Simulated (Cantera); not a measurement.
Input: 1 mol Si2H6, 0.54 mol CO2, a varied amount of N2, at 1330 Pa.

Equilibrium computed with Cantera from the NASA thermochemical tables; the gas is ideal and each condensed phase is pure. Candidate condensed phases: C, C6H6, C7H8, C8H18, H2O, Si, SiC, SiO2, Si2N2O, Si3N4; 151 gas species. The feed counts by its element totals alone. N2 is the only nitrogen source here; it is nearly inert below about 1500 K, so the nitride shown seldom forms there in practice. Mutual solubility and eutectic melting of coexisting phases are not modelled. Rates play no part.

**Question.** What condenses at these points (T in K, n(N2) in mol): (800, 6.5); (1700, 3.8); (1300, 32); (1000, 7.8); (1600, 22); (1600, 27); (1500, 5.5)?

**Answer.** 
| T (K) | n(N2) in mol | condensed phases | Si condensed (%) |
|---|---|---|---|
| 800 | 6.5 | C + SiO2 + Si2N2O | 100.0 |
| 1700 | 3.8 | SiC + Si2N2O | 97.1 |
| 1300 | 32 | C + Si2N2O | 100.0 |
| 1000 | 7.8 | C + SiO2 + Si2N2O | 100.0 |
| 1600 | 22 | SiC + Si2N2O | 99.5 |
| 1600 | 27 | SiC + Si2N2O | 99.5 |
| 1500 | 5.5 | C + SiC + Si2N2O | 100.0 |
